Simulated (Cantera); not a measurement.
A closed system holds: 1 mol C6H6, 0.76 mol H2O, 3 mol H2, held at 345 Torr.

Equilibrium computed with Cantera from the NASA thermochemical tables; the gas is ideal and each condensed phase is pure. Candidate condensed phases: C, C6H6, C7H8, C8H18, H2O; 110 gas species. Kinetics and transport are ignored. All values below are at 727 °C.

Base state: H2 0.863, CO 0.0881, CH4 0.0327, H2O 0.0138, CO2 0.00203 (mole fractions); condensed: C(graphite).

Problem. What changes in the equilibrium state with this change: C6H6 replaced by acetone?

Solution. 
```
species            before    after
----------------  -------  -------
H2                  0.863    0.764
CO                 0.0881    0.178
CH4                0.0327   0.0256
H2O                0.0138   0.0247
CO2               0.00203  0.00823
C(graphite), mol     5.12     1.30
```
The feed counts by its element totals alone.

Problem. What changes in the equilibrium state with this change: pressure from 345 Torr to 100 Torr?

Solution. 
| species | before | after |
|---|---|---|
| H2 | 0.863 | 0.888 |
| CO | 0.0881 | 0.0967 |
| CH4 | 0.0327 | 0.0100 |
| H2O | 0.0138 | 0.00452 |
| CO2 | 0.00203 | 0.000707 |
| C(graphite), mol | 5.12 | 5.20 |
